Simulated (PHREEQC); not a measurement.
**Acid mine or pickling water: an equilibrium model**

Synthetic water in mg/L, 45 °C, pH 2.7, pe 12.7: Na 418; K 0.161; Ca 186; Mg 16.9; Cl 37.2; S(6) as SO4 1600; Sr 52.4; O(0) (dissolved oxygen) 1.04; Mn(2) 0.625; Ba 2.75.

Cl is adjusted to close the charge balance.
Valence states are taken as typed.

Equilibrium calculation in PHREEQC: ion-association model, wateq4f.dat.

### Question
Give the saturation index SI = log(IAP/K) of Epsomite (MgSO4:7H2O), Celestite (SrSO4), before anything precipitates. Which could form?

### Answer
Epsomite -4.02; Celestite +0.70. Supersaturated: Celestite. (pH 2.70.)

Constants without temperature data keep their 25 °C values here.

A positive SI says that a solid can form, not how fast.
